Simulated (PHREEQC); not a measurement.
## Hard or scaling water: an equilibrium model

Dissolve 1.8 mmol/kgw MgCl2, 14 mmol/kgw CO2 and 17 mmol/kgw MgSO4 at 36 °C. Closed to the air; pH follows from the charge balance.

Equilibrium calculation in PHREEQC: Pitzer model, pitzer.dat.

Task: Give the saturation index SI = log(IAP/K) of Hexahydrite (MgSO4:6H2O), Kieserite (MgSO4:H2O), before anything precipitates. Which could form?

Result: Hexahydrite -2.85; Kieserite -3.98. All of them are undersaturated. (pH 4.18.)

At this temperature some constants are extrapolated from 25 °C, and those without enthalpy data are left unchanged.
